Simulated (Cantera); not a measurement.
Input: 1 mol SiC, 0.025 mol CO2, 3.2 mol N2, equilibrated at 0.133 bar.

Cantera equilibrium calculation (NASA polynomials, part measured and part estimated; ideal gas, pure solids and liquids). Candidate condensed phases: C, Si, SiC, SiO2, Si2N2O, Si3N4; 34 gas species. N2 is the only nitrogen source here; it is nearly inert below about 1500 K, so the nitride shown seldom forms there in practice. Mutual solubility and eutectic melting of coexisting phases are not modelled. The numbers say what is thermodynamically allowed, not how fast it happens.

Task: Which condensed phases are stable at each of these points (T (K)): 973, 1073, 1173, 1273, 1373, 1473, 1573, 1673, 1773, 1873, 1973, 2073, 2173, 2273?

Result: 
```
T (K)                    condensed phases  Si condensed (%)
-----  ----------------------------------  ----------------
973    C(graphite) + Si2N2O(s) + Si3N4(s)             100.0
1073   C(graphite) + Si2N2O(s) + Si3N4(s)             100.0
1173   C(graphite) + Si2N2O(s) + Si3N4(s)             100.0
1273   C(graphite) + Si2N2O(s) + Si3N4(s)             100.0
1373   C(graphite) + Si2N2O(s) + Si3N4(s)             100.0
1473   C(graphite) + Si2N2O(s) + Si3N4(s)             100.0
1573     C(graphite) + SiC(s) + Si2N2O(s)             100.0
1673                   SiC(s) + Si2N2O(s)             100.0
1773                   SiC(s) + Si2N2O(s)              99.7
1873                               SiC(s)              98.7
1973                               SiC(s)              98.7
2073                               SiC(s)              98.7
2173                               SiC(s)              98.5
2273                               SiC(s)              98.2
```

From 973 K to 1473 K the condensed part is C(graphite) + Si2N2O(s) + Si3N4(s). At 1573 K the condensed part is C(graphite) + SiC(s) + Si2N2O(s). From 1673 K to 1773 K the condensed part is SiC(s) + Si2N2O(s). From 1873 K to 2273 K the condensed part is SiC(s).
